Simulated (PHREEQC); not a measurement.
PHREEQC input (ion-association model, wateq4f.dat):

```
SOLUTION 1
  temp 20
  units mol/kgw
  pH 7 charge
  S(6) 0.1
  Ni 0.1
END
```

Output (species under 1e-10 mol/kgw left out):

```
Initial solution 1.

-----------------------------Solution composition------------------------------

	Elements           Molality       Moles

	Ni                1.000e-01   1.000e-01
	S(6)              1.000e-01   1.000e-01

----------------------------Description of solution----------------------------

                                       pH  =   6.079      Charge balance
                                       pe  =   4.000
                        Activity of water  =   0.997
                 Ionic strength (mol/kgw)  =   2.163e-01
                       Mass of water (kg)  =   1.000e+00
                 Total alkalinity (eq/kg)  =   9.406e-15
                       Temperature (°C)  =  20.00
                  Electrical balance (eq)  =   8.681e-11
 Percent error, 100*(Cat-|An|)/(Cat+|An|)  =   0.00
                               Iterations  =   7
                                  Total H  = 1.110124e+02
                                  Total O  = 5.590622e+01

----------------------------Distribution of species----------------------------

                                               Log       Log       Log    mole V
   Species          Molality    Activity  Molality  Activity     Gamma  cm³/mol

   H+              1.048e-06   8.337e-07    -5.980    -6.079    -0.099      0.00
   OH-             1.156e-08   8.122e-09    -7.937    -8.090    -0.153     (0)
   H2O             5.551e+01   9.974e-01     1.744    -0.001     0.000     18.05
Ni            1.000e-01
   Ni+2            5.408e-02   1.668e-02    -1.267    -1.778    -0.511     (0)
   NiSO4           4.579e-02   4.812e-02    -1.339    -1.318     0.022     (0)
   Ni(SO4)2-2      1.354e-04   4.175e-05    -3.868    -4.379    -0.511     (0)
   NiOH+           2.585e-06   1.926e-06    -5.588    -5.715    -0.128     (0)
   Ni(OH)2         2.271e-09   2.387e-09    -8.644    -8.622     0.022     (0)
S(6)          1.000e-01
   SO4-2           5.394e-02   1.546e-02    -1.268    -1.811    -0.543     (0)
   NiSO4           4.579e-02   4.812e-02    -1.339    -1.318     0.022     (0)
   Ni(SO4)2-2      1.354e-04   4.175e-05    -3.868    -4.379    -0.511     (0)
   HSO4-           1.553e-06   1.126e-06    -5.809    -5.948    -0.140     (0)

------------------------------Saturation indices-------------------------------

  Phase               SI** log IAP   log K(293 K,   1 atm)

  Bunsenite        -2.37     10.38   12.75  NiO
  H2(g)           -20.16    -23.29   -3.13  H2
  H2O(g)           -1.64     -0.00    1.64  H2O
  Morenosite       -1.20     -3.60   -2.40  NiSO4:7H2O
  Ni(OH)2          -0.04     10.38   10.42  Ni(OH)2
  Ni4(OH)6SO4      -4.46     27.54   32.00  Ni4(OH)6SO4
  O2(g)           -44.60    -47.45   -2.85  O2
  Retgersite       -1.54     -3.60   -2.05  NiSO4:6H2O

**For a gas, SI = log10(fugacity). Fugacity = pressure * phi / 1 atm.
  For ideal gases, phi = 1.
```

Precipitation was switched off in this run. Rows of some solids may be left out of the saturation table. The pe isn't typed and stays at its default of 4, so the indices of metals, sulfur and redox gases mean little.
